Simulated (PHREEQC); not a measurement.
PHREEQC input (Pitzer model, pitzer.dat):

```
SOLUTION 1
  temp 20
  units mol/kgw
  pH 7 charge
  Cl 1.236
  Ca 0.55
  Ba 0.022
  Na 0.092
END
```

Output (species under 1e-12 mol/kgw left out):

```
Initial solution 1.

-----------------------------Solution composition------------------------------

	Elements           Molality       Moles

	Ba                2.200e-02   2.200e-02
	Ca                5.500e-01   5.500e-01
	Cl                1.236e+00   1.236e+00
	Na                9.200e-02   9.200e-02

----------------------------Description of solution----------------------------

                                       pH  =   6.706      Charge balance
                                       pe  =   4.000
    Specific Conductance (µS/cm,  20°C)  = 66512
                        Density (g/cm³)  =   1.05393
                               Volume (L)  =   1.01620
                        Activity of water  =   0.968
                 Ionic strength (mol/kgw)  =   1.808e+00
                       Mass of water (kg)  =   1.000e+00
                 Total alkalinity (eq/kg)  =   1.013e-16
                       Temperature (°C)  =  20.00
                  Electrical balance (eq)  =   2.212e-14
 Percent error, 100*(Cat-|An|)/(Cat+|An|)  =   0.00
                               Iterations  =   6
                         Gamma iterations  =   4
                      Osmotic coefficient  =   0.94885
                         Density of water  =   0.99820
                                  Total H  = 1.110124e+02
                                  Total O  = 5.550622e+01

----------------------------Distribution of species----------------------------

                                                    MacInnes  MacInnes
                                MacInnes       Log       Log       Log    mole V
   Species          Molality    Activity  Molality  Activity     Gamma  cm³/mol

   OH-             1.840e-07   3.369e-08    -6.735    -7.472    -0.737     -1.18
   H+              1.840e-07   1.967e-07    -6.735    -6.706     0.029      0.00
   H2O             5.551e+01   9.680e-01     1.744    -0.014     0.000     18.05
Ba            2.200e-02
   Ba+2            2.200e-02   5.901e-03    -1.658    -2.229    -0.571    -10.10
Ca            5.500e-01
   Ca+2            5.500e-01   1.592e-01    -0.260    -0.798    -0.538    -16.21
Cl            1.236e+00
   Cl-             1.236e+00   7.084e-01     0.092    -0.150    -0.242     19.05
Na            9.200e-02
   Na+             9.200e-02   7.437e-02    -1.036    -1.129    -0.092     -0.14

------------------------------Saturation indices-------------------------------

  Phase               SI** log IAP   log K(293 K,   1 atm)

  H2O(g)           -1.65     -0.01    1.63  H2O
  Halite           -2.85     -1.28    1.57  NaCl
  Portlandite     -10.55    -15.74   -5.19  Ca(OH)2

**For a gas, SI = log10(fugacity). Fugacity = pressure * phi / 1 atm.
  For ideal gases, phi = 1.
```

Precipitation was switched off in this run. Rows of some solids may be left out of the saturation table. The pe isn't typed and stays at its default of 4, so the indices of metals, sulfur and redox gases mean little.
